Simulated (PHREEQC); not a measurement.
Part of a PHREEQC output (ion-association model, phreeqc.dat) (species under 1e-09 mol/kgw left out):

```
Initial solution 1.

-----------------------------Solution composition------------------------------

	Elements           Molality       Moles

	C(4)              2.400e-01   2.400e-01
	K                 6.600e-03   6.600e-03
	Na                4.800e-01   4.800e-01
	Si                3.300e-03   3.300e-03
	Tma               5.100e-03   5.100e-03

----------------------------Description of solution----------------------------

                                       pH  =  11.778      Charge balance
                                       pe  =   4.000
    Specific Conductance (µS/cm,  25°C)  = 23373
                        Density (g/cm³)  =   1.02361
                               Volume (L)  =   1.00287
                        Activity of water  =   0.990
                 Ionic strength (mol/kgw)  =   4.464e-01
                       Mass of water (kg)  =   1.000e+00
                 Total alkalinity (eq/kg)  =   4.917e-01
                       Total CO2 (mol/kg)  =   2.400e-01
                       Temperature (°C)  =  25.00
                  Electrical balance (eq)  =  -1.105e-10
 Percent error, 100*(Cat-|An|)/(Cat+|An|)  =  -0.00
                               Iterations  =   9
                                  Total H  = 1.110326e+02
                                  Total O  = 5.624877e+01

----------------------------Distribution of species----------------------------

                                               Log       Log       Log    mole V
   Species          Molality    Activity  Molality  Activity     Gamma  cm³/mol

   OH-             9.358e-03   6.004e-03    -2.029    -2.222    -0.193     -3.02
   H2O             5.551e+01   9.898e-01     1.744    -0.004     0.000     18.07
C(4)          2.400e-01
   NaCO3-          1.421e-01   1.039e-01    -0.847    -0.983    -0.136      1.67
   CO3-2           9.661e-02   2.297e-02    -1.015    -1.639    -0.624     -2.66
   HCO3-           1.170e-03   8.173e-04    -2.932    -3.088    -0.156     26.31
   NaHCO3          1.007e-04   1.116e-04    -3.997    -3.952     0.045      1.80
   CO2             2.795e-09   3.098e-09    -8.554    -8.509     0.045     34.43
K             6.600e-03
   K+              6.600e-03   4.300e-03    -2.180    -2.366    -0.186      9.52
Na            4.800e-01
   Na+             3.378e-01   2.429e-01    -0.471    -0.615    -0.143     -0.68
   NaCO3-          1.421e-01   1.039e-01    -0.847    -0.983    -0.136      1.67
   NaHCO3          1.007e-04   1.116e-04    -3.997    -3.952     0.045      1.80
Si            3.300e-03
   H3SiO4-         2.947e-03   1.941e-03    -2.531    -2.712    -0.181     28.57
   H2SiO4-2        3.327e-04   7.913e-05    -3.478    -4.102    -0.624     (0)
   H4SiO4          1.982e-05   2.196e-05    -4.703    -4.658     0.045     52.08
Tma           5.100e-03
   Tma+            5.100e-03   3.358e-03    -2.292    -2.474    -0.181     (0)

------------------------------Saturation indices-------------------------------

  Phase               SI** log IAP   log K(298 K,   1 atm)

  Chalcedony       -1.10     -4.65   -3.55  SiO2
  CO2(g)           -7.04     -8.51   -1.47  CO2
  H2(g)           -31.60    -34.71   -3.10  H2
  H2O(g)           -1.51     -0.00    1.50  H2O
  O2(g)           -20.09    -22.98   -2.89  O2
  Quartz           -0.67     -4.65   -3.98  SiO2
  SiO2(a)          -1.94     -4.65   -2.71  SiO2

**For a gas, SI = log10(fugacity). Fugacity = pressure * phi / 1 atm.
  For ideal gases, phi = 1.
```

Problem. What share of the C does its main species hold, and what mean charge does dissolved C carry?

Solution. NaCO3- holds 59 % of the C; over all its species the charge per C is -1.40.

Precipitation was switched off in this run. (CH3)4N+ isn't in the database: it is added as a free cation with an ion size of 4 Å. Rows of some solids may be left out of the saturation table. The pe isn't typed and stays at its default of 4, so the indices of metals, sulfur and redox gases mean little.
